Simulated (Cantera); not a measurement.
# SiO2 + CO + N2 (carbothermic reduction)

Feed: 1 mol SiO2, a varied amount of CO, 3.2 mol N2, equilibrated at 1.33 mbar.

Cantera equilibrium calculation (NASA polynomials, part measured and part estimated; ideal gas, pure solids and liquids). Candidate condensed phases: C, Si, SiC, SiO2, Si2N2O, Si3N4; 34 gas species. The tables hold silica as quartz up to 1696 K and as liquid above; real silica turns to tridymite and cristobalite and melts near 1996 K. Equilibrium is a limit: real reactors are often held back by kinetics, nucleation or transport.

Q: Map the stable condensed phases over T = 1623, 1723, 1823, 1923, 2023, 2123, 2223, 2323, 2423, 2523, 2623 K and n(CO) in mol = 0.65, 0.92, 1.3, 1.8, 2.6, 3.7, 5.2, 7.4, 10, 15.

A: 
```
T in K \ n(CO) in mol
         0.65 0.92  1.3  1.8  2.6  3.7  5.2  7.4   10   15
   2623     A    A    A    A    A    A    A    A    A    A
   2523     A    A    A    A    A    A    A    A    A    A
   2423     A    A    A    A    A    A    A    A    A    A
   2323     A    A    A    A    A    A    A    A    A    A
   2223     A    A    A    A    A    A    A    A    A    A
   2123     B    B    B    B    B    A    A    A    A    A
   2023     B    B    B    B    B    B    B    A    A    A
   1923     B    B    B    B    B    B    B    B    B    B
   1823     B    B    B    B    B    B    B    B    B    B
   1723     B    B    B    B    B    B    B    B    B    B
   1623     B    B    B    B    B    B    B    B    B    B
```
A: gas only; B: SiO2.
